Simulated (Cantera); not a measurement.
Cantera with NASA thermochemical tables; ideal gases at 1 bar, condensed phases pure. Values are per mole of reaction as written; species without (g) are pure solids or liquids, kept so even where they would boil at 1 bar.

Task: Between 1125 and 1425 K, where is each reaction favourable under standard conditions?
- 2 KOH ⇌ H2O2(g) + 2 K(g)

Result: 
- 2 KOH ⇌ H2O2(g) + 2 K(g): ΔG° is 510 kJ at 1125 K and 432 kJ at 1425 K; it stays positive (K < 1). ΔH° is 792 kJ and ΔS° 253 J/K at 1425 K.
